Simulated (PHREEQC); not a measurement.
PHREEQC input (ion-association model, phreeqc.dat):

```
SOLUTION 1
  temp 35
  units mol/kgw
  pH 7 charge
  P 0.076
  K 0.099
END
```

Output (species under 1e-12 mol/kgw left out):

```
Initial solution 1.

-----------------------------Solution composition------------------------------

	Elements           Molality       Moles

	K                 9.900e-02   9.900e-02
	P                 7.600e-02   7.600e-02

----------------------------Description of solution----------------------------

                                       pH  =   6.448      Charge balance
                                       pe  =   4.000
    Specific Conductance (µS/cm,  35°C)  = 10871
                        Density (g/cm³)  =   1.00227
                               Volume (L)  =   1.00893
                        Activity of water  =   0.997
                 Ionic strength (mol/kgw)  =   1.192e-01
                       Mass of water (kg)  =   1.000e+00
                 Total alkalinity (eq/kg)  =   2.300e-02
                       Temperature (°C)  =  35.00
                  Electrical balance (eq)  =  -8.797e-14
 Percent error, 100*(Cat-|An|)/(Cat+|An|)  =  -0.00
                               Iterations  =   7
                                  Total H  = 1.111414e+02
                                  Total O  = 5.581022e+01

----------------------------Distribution of species----------------------------

                                               Log       Log       Log    mole V
   Species          Molality    Activity  Molality  Activity     Gamma  cm³/mol

   H+              4.368e-07   3.563e-07    -6.360    -6.448    -0.088      0.00
   OH-             7.860e-08   5.851e-08    -7.105    -7.233    -0.128     -3.39
   H2O             5.551e+01   9.970e-01     1.744    -0.001     0.000     18.12
K             9.900e-02
   K+              9.761e-02   7.297e-02    -1.010    -1.137    -0.126      9.55
   KHPO4-          1.387e-03   1.074e-03    -2.858    -2.969    -0.111     37.94
P             7.600e-02
   H2PO4-          5.300e-02   4.105e-02    -1.276    -1.387    -0.111     33.44
   HPO4-2          2.162e-02   7.551e-03    -1.665    -2.122    -0.457      7.61
   KHPO4-          1.387e-03   1.074e-03    -2.858    -2.969    -0.111     37.94
   H3PO4           2.351e-06   2.417e-06    -5.629    -5.617     0.012     47.88
   PO4-3           1.487e-07   1.159e-08    -6.828    -7.936    -1.108    -21.43

------------------------------Saturation indices-------------------------------

  Phase               SI** log IAP   log K(308 K,   1 atm)

  H2(g)           -20.97    -24.09   -3.12  H2
  H2O(g)           -1.26     -0.00    1.26  H2O
  O2(g)           -38.13    -41.08   -2.96  O2

**For a gas, SI = log10(fugacity). Fugacity = pressure * phi / 1 atm.
  For ideal gases, phi = 1.
```

Precipitation was switched off in this run. Complexes and solids missing from the database can't appear. Rows of some solids may be left out of the saturation table. The pe isn't typed and stays at its default of 4, so the indices of metals, sulfur and redox gases mean little. Solids whose constants lack an enthalpy keep their 25 °C log K in the table.
